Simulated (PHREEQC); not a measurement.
Part of a PHREEQC output (ion-association model, wateq4f.dat) (species under 1e-09 mol/kgw left out):

```
Initial solution 1.

-----------------------------Solution composition------------------------------

	Elements           Molality       Moles

	C(4)              2.402e-02   2.402e-02
	K                 4.800e-02   4.800e-02
	N(-3)             2.700e-02   2.700e-02

----------------------------Description of solution----------------------------

                                       pH  =  10.463      Charge balance
                                       pe  =   4.000
                        Activity of water  =   0.998
                 Ionic strength (mol/kgw)  =   6.757e-02
                       Mass of water (kg)  =   1.000e+00
                 Total alkalinity (eq/kg)  =   7.500e-02
                       Total CO2 (mol/kg)  =   2.402e-02
                       Temperature (°C)  =  66.00
                  Electrical balance (eq)  =  -2.585e-16
 Percent error, 100*(Cat-|An|)/(Cat+|An|)  =  -0.00
                               Iterations  =   8
                                  Total H  = 1.111029e+02
                                  Total O  = 5.558301e+01

----------------------------Distribution of species----------------------------

                                               Log       Log       Log    mole V
   Species          Molality    Activity  Molality  Activity     Gamma  cm³/mol

   OH-             4.734e-03   3.674e-03    -2.325    -2.435    -0.110     (0)
   H2O             5.551e+01   9.982e-01     1.744    -0.001     0.000     18.38
C(4)          2.402e-02
   CO3-2           1.941e-02   7.889e-03    -1.712    -2.103    -0.391     (0)
   HCO3-           4.613e-03   3.683e-03    -2.336    -2.434    -0.098     (0)
   CO2             2.491e-07   2.530e-07    -6.604    -6.597     0.007     (0)
K             4.800e-02
   K+              4.800e-02   3.733e-02    -1.319    -1.428    -0.109     (0)
N(-3)         2.700e-02
   NH3             2.684e-02   2.684e-02    -1.571    -1.571     0.000     (0)
   NH4+            1.632e-04   1.288e-04    -3.787    -3.890    -0.103     (0)

------------------------------Saturation indices-------------------------------

  Phase               SI** log IAP   log K(339 K,   1 atm)

  CO2(g)           -4.77     -6.60   -1.82  CO2
  H2(g)           -28.93    -32.23   -3.31  H2
  H2O(g)           -0.58     -0.00    0.58  H2O
  NH3(g)           -2.62     -1.57    1.05  NH3
  O2(g)           -13.20    -16.28   -3.08  O2

**For a gas, SI = log10(fugacity). Fugacity = pressure * phi / 1 atm.
  For ideal gases, phi = 1.
```

Problem. What share of the C does its main species hold, and what mean charge does dissolved C carry?

Solution. CO3-2 holds 81 % of the C; over all its species the charge per C is -1.81.

This is a speciation only: nothing precipitates in the calculation. Species that the database lacks are ignored. Carbamate, which ammonia and carbonate form, is missing from the database. At this temperature some constants are extrapolated from 25 °C, and those without enthalpy data are left unchanged. Rows of some solids may be left out of the saturation table. The pe isn't typed and stays at its default of 4, so the indices of metals, sulfur and redox gases mean little. Solids whose constants lack an enthalpy keep their 25 °C log K in the table.
